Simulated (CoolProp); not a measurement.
A single-stage vapour-compression cycle with the fluid: evaporating at 322.15 K (dew point), condensing at 380.15 K (bubble point), superheat 8 K, subcooling 8 K, compressor efficiency 0.85, no pressure losses. The same conditions are run with several fluids, on thermodynamics alone (safety and materials aside).

Values from CoolProp's reference Helmholtz-energy equation of state of each fluid (c-C4F8 (RC318): Platzer 1990; neopentane: Lemmon 2006; n-heptane: Span 2003; n-butane: Bücker 2006; n-perfluorohexane: Gao 2022; diethyl ether: Thol 2014). The equations of Platzer and Polt are older, rougher fits.

### Question
Rank c-C4F8 (RC318), neopentane, n-heptane, n-butane, n-perfluorohexane, diethyl ether by cooling COP, highest first.

### Answer
n-heptane (3.83), diethyl ether (3.72), n-butane (3.44), neopentane (3.30), n-perfluorohexane (2.76), c-C4F8 (RC318) (2.30)

```
fluid              pressure ratio  discharge temperature (K)  refrigerating effect (kJ/kg)  volumetric capacity (kJ/m³)
-----------------  --------------  -------------------------  ----------------------------  ---------------------------
c-C4F8 (RC318)               3.74                      380.1                          35.6                         1930
neopentane                   3.70                      380.2                           165                         1660
n-heptane                    7.16                      380.2                           242                          162
n-butane                     3.61                      381.3                           211                         2430
n-perfluorohexane            5.54                      380.1                          37.3                          367
diethyl ether                4.63                      380.1                           233                         1100
```

The compression ends wet for: c-C4F8 (RC318); neopentane; n-heptane; n-perfluorohexane; diethyl ether.
